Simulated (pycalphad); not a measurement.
An equivalent pycalphad script:

```python
from pycalphad import Database, equilibrium, calculate, variables as v
import numpy as np
db = Database('COST507.tdb')
comps = ['SI', 'V', 'VA']
phases = ['BCC_A2', 'DIAMOND_A4', 'LIQUID', 'SI2V', 'SI3V5', 'SI5V6', 'SIV3']
from pycalphad.mapping import BinaryStrategy
m = BinaryStrategy(db, comps, phases, {v.X('V'): (0, 1, 0.02), v.T: (500, 2850, 10), v.P: 101325, v.N: 1})
m.do_map()
```

CALPHAD calculation (pycalphad, COST 507 light-alloy database (1999)), 1 atm. These are 1990s assessments: newer ones move some temperatures and phases. Kinetics are ignored, which matters at the lower temperatures.

Three-phase equilibria found:

| type | reaction on cooling | T (°C) | V in phase 1 (at.%) | V in phase 2 (at.%) | V in phase 3 (at.%) |
|---|---|---|---|---|---|
| eutectic | liquid → SI3V5 + SIV3 | 1917.6 | 62.5 | 72.7 | 74.8 |
| eutectic | liquid → SIV3 + bcc | 1807.9 | 79.9 | 87.9 | 90.1 |
| peritectic | liquid + SI3V5 → SI5V6 | 1669.9 | 41.3 | 54.5 | 62.5 |
| eutectic | liquid → SI2V + SI5V6 | 1650.8 | 33.3 | 40.3 | 54.5 |
| eutectic | liquid → diamond (Si) + SI2V | 1401.9 | none | 3.1 | 33.3 |
| eutectoid | SI5V6 → SI2V + SI3V5 | 1161.5 | 33.3 | 54.5 | 62.5 |

Phases 1 to 3 are ordered by rising V content. The map covers 227 °C to 2577 °C; reactions that its mapper missed or could not classify are not listed.

Database names, with the compositions (at.%) that they take in these runs: SI3V5: V 62 Si 38; SIV3: V 75-80 Si 20-25; SI2V: Si 67 V 33; SI5V6: V 55 Si 45. An entry "none" or "no" means that the model of the phase leaves that element out.
